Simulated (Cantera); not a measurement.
A perfectly stirred reactor is fed with 26.2 % CO, 5.24 % H2, 3.15 % CH4, 13.8 % O2, 51.6 % N2, at 9.87 atm; it is adiabatic with a 675 K inlet, and is followed from long to short residence time, starting on the burning branch (τ in s: 0.067, 0.027, 0.011, 0.0043, 0.0017, 0.00069, 0.00028, 0.00011, 4.4e-05, 1.8e-05, 7.1e-06).

Cantera simulation using GRI-Mech 3.0 (53 species, 325 reactions); the numbers are that mechanism's predictions, not measurements.

x: mole fraction; the columns are a selection and need not sum to one.

| τ (s) | T (K) | x CO | x H2 | x CH4 | x CH2O | x NO2 | x H2O2 |
|---|---|---|---|---|---|---|---|
| 0.067 | 2464 | 0.161 | 0.0179 | 7.10e-7 | 6.99e-8 | 2.34e-8 | 2.25e-8 |
| 0.027 | 2463 | 0.161 | 0.0179 | 1.60e-6 | 1.47e-7 | 2.50e-8 | 2.53e-8 |
| 0.011 | 2460 | 0.161 | 0.0179 | 3.27e-6 | 3.05e-7 | (withheld) | 3.17e-8 |
| 0.0043 | 2455 | 0.161 | 0.0179 | 6.09e-6 | 6.10e-7 | (withheld) | 4.59e-8 |
| 0.0017 | 2445 | 0.162 | 0.0180 | 1.01e-5 | 1.11e-6 | (withheld) | 7.35e-8 |
| 0.00069 | 2428 | 0.162 | 0.0180 | 1.60e-5 | 1.89e-6 | (withheld) | 1.20e-7 |
| 0.00028 | 2401 | 0.164 | 0.0182 | 2.54e-5 | 3.13e-6 | (withheld) | 1.92e-7 |
| 0.00011 | 2357 | 0.166 | 0.0186 | 4.32e-5 | 5.32e-6 | 8.20e-8 | 3.01e-7 |
| 4.4e-5 | 2291 | 0.170 | 0.0191 | 7.84e-5 | 9.28e-6 | 7.78e-8 | 4.51e-7 |
| 1.8e-5 | 2200 | 0.176 | 0.0196 | 0.000156 | 1.71e-5 | (withheld) | 6.69e-7 |
| 7.1e-6 | 2068 | 0.187 | 0.0200 | 0.000385 | 3.75e-5 | (withheld) | 1.06e-6 |

Problem. Fill in the missing entries.

Solution. 
- 0.011, x NO2: 2.84e-8
- 0.0043, x NO2: 3.52e-8
- 0.0017, x NO2: 4.64e-8
- 0.00069, x NO2: 6.08e-8
- 0.00028, x NO2: 7.47e-8
- 1.8e-5, x NO2: 6.51e-8
- 7.1e-6, x NO2: 4.66e-8
